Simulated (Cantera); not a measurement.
A closed system holds: 1 mol FeS2, 0.054 mol SO2, a varied amount of O2, 0.086 mol SO3, held at 10.0 mbar.

Equilibrium computed with Cantera from the NASA thermochemical tables; the gas is ideal and each condensed phase is pure. Candidate condensed phases: Fe, FeO, FeS, FeSO4, FeS2, Fe2O3, Fe2(SO4)3, Fe3O4, S; 12 gas species. Metal and sulfide melt together well below either melting point, which pure phases cannot show. Mutual solubility and eutectic melting of coexisting phases are not modelled. The tables' stoichiometric FeO is somewhat more stable than real wüstite, so its field is too wide. FeO, FeS: taken at fixed stoichiometry. Equilibrium is a limit: real reactors are often held back by kinetics, nucleation or transport.

Stable condensed phases, one row left out:

```
T in K \ n(O2) in mol
         0.16 0.19 0.24 0.29 0.35 0.44 0.54 0.66 0.81 0.99  1.2  1.5  1.8
   1323     A    A    A    A    A    A    A    B    B    B    B    B    C
   1298     A    A    A    A    A    A    A    B    B    B    B    B    C
   1273     A    A    A    A    A    A    A    B    B    B    B    B    B
   1223     A    A    A    A    A    A    A    A    D    D    D    D    D
   1198     A    A    A    A    A    A    A    A    D    D    D    D    D
   1173     A    A    A    A    A    A    A    A    D    D    D    D    D
   1148     A    A    A    A    A    A    A    A    D    D    D    D    D
   1123     A    A    A    A    A    A    A    A    D    D    D    D    D
   1098     A    A    A    A    A    A    A    A    D    D    D    D    D
   1073     A    A    A    A    A    A    A    A    D    D    D    D    D
   1048     A    A    A    A    A    A    A    A    D    D    D    D    D
   1023     A    A    A    A    A    A    A    A    A    D    D    D    D
```

A: FeS; B: FeO + FeS; C: FeO; D: FeS + Fe3O4.

Give the row for 1248 K.

0.16: FeS; 0.19: FeS; 0.24: FeS; 0.29: FeS; 0.35: FeS; 0.44: FeS; 0.54: FeS; 0.66: FeS; 0.81: FeS + Fe3O4; 0.99: FeS + Fe3O4; 1.2: FeS + Fe3O4; 1.5: FeS + Fe3O4; 1.8: FeS + Fe3O4.
